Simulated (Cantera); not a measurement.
An isothermal, constant-pressure homogeneous reactor starts with C₂H₄ : O₂ : N₂ = 0.023 : 0.015 : 1 (molar parts), equivalence ratio 4.6, at 1400 K and 10.0 bar.

Model: GRI-Mech 3.0 (53 species, 325 reactions), integrated in Cantera. GRI-Mech 3.0 was tuned for natural gas; its chemistry of ethylene as a main component is partial and can be far from experiment. GRI-Mech 3.0 stops at C3 and has no aromatics, soot or wall deposition, so with more carbon than oxygen in the feed, carbon stays in small species such as C2H2 where larger ones or solid carbon would form.

x: mole fraction; the columns are a selection and need not sum to one.

```
t (s)       x C₂H₄      x O₂     x HO₂   x CH₂O     x N₂O     x C₂H
--------  --------  --------  --------  -------  --------  --------
0.000400   0.00722   0.00134   1.86e-6  9.65e-5   2.32e-8   2.41e-9
0.00113        [?]       [?]       [?]      [?]   2.26e-8       [?]
0.00321    0.00406  0.000176   9.01e-8  8.34e-6   1.87e-8  5.46e-10
0.00907    0.00275   5.25e-5   1.47e-8  2.03e-6   1.16e-8  2.88e-10
0.0257     0.00184   1.35e-5   1.99e-9  4.27e-7   3.75e-9  1.50e-10
0.0727     0.00132   1.72e-6  1.86e-10  5.78e-8  2.08e-10  1.12e-10
0.206      0.00118   1.38e-8  1.41e-12  1.45e-8    <1e-12  1.07e-10
0.583      0.00117    <1e-12    <1e-12  1.39e-8    <1e-12  1.05e-10
1.65       0.00116    <1e-12    <1e-12  1.33e-8    <1e-12  1.00e-10
4.67       0.00113    <1e-12    <1e-12  1.26e-8    <1e-12  9.26e-11
13.2       0.00108    <1e-12    <1e-12      [?]    <1e-12  8.49e-11
37.4       0.00105    <1e-12    <1e-12  8.84e-9    <1e-12  7.49e-11
106       0.000964    <1e-12    <1e-12  5.89e-9    <1e-12  5.93e-11
300       0.000844    <1e-12    <1e-12  3.96e-9    <1e-12  4.37e-11
```

Q: Fill in the missing entries.

A: 
- 0.00113, x C₂H₄: 0.00558
- 0.00113, x O₂: 0.000523
- 0.00113, x HO₂: 4.42e-7
- 0.00113, x CH₂O: 3.09e-5
- 0.00113, x C₂H: 1.03e-9
- 13.2, x CH₂O: 1.13e-8
